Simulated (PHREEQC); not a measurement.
PHREEQC input (ion-association model, wateq4f.dat):

```
SOLUTION 1
  temp 45
  units mol/kgw
  pH 7 charge
  Cl 0.208
  Fe(3) 0.016
  S(6) 0.00028
  Mn(2) 0.00028
END
```

Output (species under 1e-08 mol/kgw left out):

```
Initial solution 1.

-----------------------------Solution composition------------------------------

	Elements           Molality       Moles

	Cl                2.080e-01   2.080e-01
	Fe(3)             1.600e-02   1.600e-02
	Mn(2)             2.800e-04   2.800e-04
	S(6)              2.800e-04   2.800e-04

----------------------------Description of solution----------------------------

                                       pH  =   0.899      Charge balance
                                       pe  =   4.000
                        Activity of water  =   0.994
                 Ionic strength (mol/kgw)  =   2.162e-01
                       Mass of water (kg)  =   1.000e+00
                 Total alkalinity (eq/kg)  =  -1.920e-01
                       Temperature (°C)  =  45.00
                  Electrical balance (eq)  =  -3.807e-17
 Percent error, 100*(Cat-|An|)/(Cat+|An|)  =  -0.00
                               Iterations  =  14
                                  Total H  = 1.111729e+02
                                  Total O  = 5.550757e+01

----------------------------Distribution of species----------------------------

                                               Log       Log       Log    mole V
   Species          Molality    Activity  Molality  Activity     Gamma  cm³/mol

   H+              1.600e-01   1.262e-01    -0.796    -0.899    -0.103      0.00
   H2O             5.551e+01   9.937e-01     1.744    -0.003     0.000     18.19
Cl            2.080e-01
   Cl-             1.943e-01   1.355e-01    -0.711    -0.868    -0.157     (0)
   FeCl+2          1.084e-02   3.015e-03    -1.965    -2.521    -0.556     (0)
   FeCl2+          1.370e-03   1.007e-03    -2.863    -2.997    -0.134     (0)
   MnCl+           5.270e-05   3.827e-05    -4.278    -4.417    -0.139     (0)
   FeCl3           1.299e-05   1.365e-05    -4.886    -4.865     0.022     (0)
   MnCl2           2.154e-06   2.264e-06    -5.667    -5.645     0.022     (0)
   MnCl3-          1.163e-07   8.448e-08    -6.934    -7.073    -0.139     (0)
Fe(3)         1.600e-02
   FeCl+2          1.084e-02   3.015e-03    -1.965    -2.521    -0.556     (0)
   Fe+3            3.440e-03   4.067e-04    -2.463    -3.391    -0.927     (0)
   FeCl2+          1.370e-03   1.007e-03    -2.863    -2.997    -0.134     (0)
   FeOH+2          2.240e-04   6.231e-05    -3.650    -4.205    -0.556     (0)
   FeSO4+          5.352e-05   3.887e-05    -4.271    -4.410    -0.139     (0)
   FeHSO4+2        4.749e-05   1.387e-05    -4.323    -4.858    -0.535     (0)
   FeCl3           1.299e-05   1.365e-05    -4.886    -4.865     0.022     (0)
   Fe2(OH)2+4      6.625e-06   4.816e-08    -5.179    -7.317    -2.138     (0)
   Fe(OH)2+        4.504e-07   3.306e-07    -6.346    -6.481    -0.134     (0)
Mn(2)         2.800e-04
   Mn+2            2.249e-04   6.932e-05    -3.648    -4.159    -0.511     (0)
   MnCl+           5.270e-05   3.827e-05    -4.278    -4.417    -0.139     (0)
   MnCl2           2.154e-06   2.264e-06    -5.667    -5.645     0.022     (0)
   MnCl3-          1.163e-07   8.448e-08    -6.934    -7.073    -0.139     (0)
   MnSO4           9.655e-08   1.015e-07    -7.015    -6.994     0.022     (0)
S(6)          2.800e-04
   HSO4-           1.578e-04   1.129e-04    -3.802    -3.947    -0.145     (0)
   FeSO4+          5.352e-05   3.887e-05    -4.271    -4.410    -0.139     (0)
   FeHSO4+2        4.749e-05   1.387e-05    -4.323    -4.858    -0.535     (0)
   SO4-2           2.111e-05   5.757e-06    -4.675    -5.240    -0.564     (0)
   MnSO4           9.655e-08   1.015e-07    -7.015    -6.994     0.022     (0)

------------------------------Saturation indices-------------------------------

  Phase               SI** log IAP   log K(318 K,   1 atm)

  Birnessite      -36.17      7.43   43.60  MnO2
  Fe(OH)2.7Cl.3     1.81     -1.23   -3.04  Fe(OH)2.7Cl0.3
  Fe(OH)3(a)       -5.59     -0.70    4.89  Fe(OH)3
  Goethite          0.97     -0.70   -1.67  FeOOH
  H2(g)            -9.80    -13.03   -3.23  H2
  H2O(g)           -1.03     -0.00    1.03  H2O
  Hausmannite     -53.69      2.70   56.39  Mn3O4
  Hematite          4.03     -1.40   -5.43  Fe2O3
  JarositeH        -8.25    -16.18   -7.93  (H3O)Fe3(SO4)2(OH)6
  Maghemite        -7.78     -1.40    6.39  Fe2O3
  Manganite       -22.81      2.53   25.34  MnOOH
  MnCl2:4H2O       -9.42     -5.91    3.51  MnCl2:4H2O
  MnSO4           -11.35     -9.40    1.96  MnSO4
  Nsutite         -35.13      7.43   42.56  MnO2
  O2(g)           -57.27    -60.28   -3.01  O2
  Pyrochroite     -17.57     -2.37   15.20  Mn(OH)2
  Pyrolusite      -30.95      7.43   38.38  MnO2

**For a gas, SI = log10(fugacity). Fugacity = pressure * phi / 1 atm.
  For ideal gases, phi = 1.
```

No solid was allowed to form. The solution is supersaturated, for example in Hematite (slow to form), Goethite (slow to form), so a real one may precipitate; this is no full list. Complexes and solids missing from the database can't appear. Constants without temperature data keep their 25 °C values here. Rows of some solids may be left out of the saturation table. The pe isn't typed and stays at its default of 4, so the indices of metals, sulfur and redox gases mean little. Solids whose constants lack an enthalpy keep their 25 °C log K in the table.
